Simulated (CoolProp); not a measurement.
The fluid at 293.15 K and 1.62 MPa flows at 1.8 m/s in a round tube of 20 mm bore and 0.25 µm roughness, fully developed (64/Re and Nu = 3.66 if laminar; Colebrook and Gnielinski if turbulent). The same conditions are run with several fluids, on thermodynamics alone (safety and materials aside).

The numbers come from the reference Helmholtz-energy equation of state of each fluid (oxygen: Schmidt 1985; CHF3 (R23): Penoncello 2003; ethane: Bücker 2006; dry air: Lemmon 2000; R13: Platzer 1990) in CoolProp. The equations of Platzer and Polt are older, rougher fits. Blends and air are pseudo-pure fits.

```tsv
fluid	Reynolds number	Darcy friction factor	pressure drop (Pa/m)	heat-transfer coefficient (W/(m² K))	mass flow (kg/h)
oxygen	37600	0.0223	38.9	114	43.8
CHF3 (R23)	131000	0.0171	75.3	200	111
ethane	86500	0.0186	35.1	206	47.4
dry air	37800	0.0223	35.0	112	39.4
R13	206000	0.0156	107	245	172
```

Transport values come from each fluid's own correlations; those of R13 are estimates that may be off by 10 % or more.
